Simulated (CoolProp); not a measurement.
The fluid at 608.08 K and 0.447 MPa is throttled through a valve to 0.227 MPa with no heat exchange. The same conditions are run with several fluids, on thermodynamics alone (safety and materials aside).

The numbers come from the reference Helmholtz-energy equation of state of each fluid (cyclohexane: Zhou 2014; oxygen: Schmidt 1985; n-dodecane: Lemmon 2004; ethane: Bücker 2006; decamethylcyclopentasiloxane (D5): Thol 2019) in CoolProp.

Task: Rank cyclohexane, oxygen, n-dodecane, ethane, decamethylcyclopentasiloxane (D5) by temperature change (K), highest first.

Result: oxygen (-0.1), ethane (-0.4), cyclohexane (-1.0), decamethylcyclopentasiloxane (D5) (-2.7), n-dodecane (-3.0)

```json
[
 {"fluid": "cyclohexane", "final density (kg/m³)": "3.84"},
 {"fluid": "oxygen", "final density (kg/m³)": "1.44"},
 {"fluid": "n-dodecane", "final density (kg/m³)": "8.28"},
 {"fluid": "ethane", "final density (kg/m³)": "1.35"},
 {"fluid": "decamethylcyclopentasiloxane (D5)", "final density (kg/m³)": "18.3"}
]
```

Above 300 K oxygen's equation is extrapolated.
